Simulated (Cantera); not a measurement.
What does this Cantera script print?

```python
import numpy as np
import cantera as ct

gas_names = """
    OH NO NH3 H2O O3
""".split()
cond_names = """
    CrN(s) Cr(cr) Cr(L)
""".split()


# ... load() reads the species with a 1 bar reference pressure and builds the phases ...
species = {s.name: s for s in load("nasa_gas.yaml", gas_names) + load("nasa_condensed.yaml", cond_names)}
# Each term lists the table entries of one substance; the one whose range holds T is used.
reactions = {
    '3 OH(g) + 4 CrN = 4 Cr + 3 NO(g) + NH3(g)':
        [(-3, ['OH']), (-4, ['CrN(s)']), (4, ['Cr(cr)', 'Cr(L)']), (3, ['NO']), (1, ['NH3'])],
    '2 CrN + 3 H2O(g) = 2 NH3(g) + 2 Cr + O3(g)':
        [(-2, ['CrN(s)']), (-3, ['H2O']), (2, ['NH3']), (2, ['Cr(cr)', 'Cr(L)']), (1, ['O3'])],
}


def pick(names, T):
    return next(species[n] for n in names if species[n].thermo.min_temp <= T <= species[n].thermo.max_temp)


results = []
for label, terms in reactions.items():
    print(label)
    print("     T/K   dH/kJ  dS/(J/K)   dG/kJ   log10 K")
    for T in [300, 1073, 1173, 1273, 1373, 1473, 1573, 1673]:
        used = [(nu, pick(names, T)) for nu, names in terms]
        dH = sum(nu * s.thermo.h(T) for nu, s in used) / 1e6
        dS = sum(nu * s.thermo.s(T) for nu, s in used) / 1e3
        dG = dH - T * dS / 1e3
        logK = -dG * 1e6 / (ct.gas_constant * T * np.log(10))
        results.append((label, T, dH, dS, dG, logK, [s.name for _, s in used]))
        print(f"{T:8g} {dH:8.1f} {dS:8.1f} {dG:8.1f} {logK:8.2f}")
```

Output:

```
3 OH(g) + 4 CrN = 4 Cr + 3 NO(g) + NH3(g)
     T/K   dH/kJ  dS/(J/K)   dG/kJ   log10 K
     300    578.9    218.9    513.2   -89.35
    1073    550.2    164.5    373.7   -18.19
    1173    549.0    163.5    357.3   -15.91
    1273    548.5    163.0    340.9   -13.99
    1373    548.6    163.1    324.6   -12.35
    1473    549.4    163.7    308.3   -10.93
    1573    550.9    164.7    291.9    -9.69
    1673    553.1    166.0    275.4    -8.60
2 CrN + 3 H2O(g) = 2 NH3(g) + 2 Cr + O3(g)
     T/K   dH/kJ  dS/(J/K)   dG/kJ   log10 K
     300   1009.9     30.6   1000.7  -174.24
    1073   1000.4      8.8    991.0   -48.24
    1173   1000.9      9.2    990.1   -44.09
    1273   1001.6      9.8    989.1   -40.59
    1373   1002.7     10.6    988.1   -37.59
    1473   1004.2     11.7    987.0   -35.00
    1573   1006.1     12.9    985.8   -32.73
    1673   1008.5     14.4    984.4   -30.73
```

Standard-state values (1 bar) from the NASA 1993 polynomials, evaluated with Cantera. Condensed species are held in their standard states even where they would react or evaporate.
